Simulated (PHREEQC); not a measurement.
Consider water at 25 °C with 0.069 mol/kgw NaHS, 0.0057 mol/kgw NaCl and 0.0076 mol/kgw NaAsO2. Closed to the air; pH follows from the charge balance.

All values are PHREEQC results (ion-association model, wateq4f.dat), not measurements.

**Question.** Give the saturation index SI = log(IAP/K) of Halite (NaCl), Orpiment (As2S3), before anything precipitates. Which could form?

**Answer.** Halite -5.13; Orpiment -4.64. All of them are undersaturated. (pH 11.73.)

With this much S-2 the pH rests on the database's HS-/S-2 constant; if that pK is higher, the solution is more alkaline. The database's pK near 12.9 for HS-/S-2 is now thought far too low, so its S-2 is overstated.
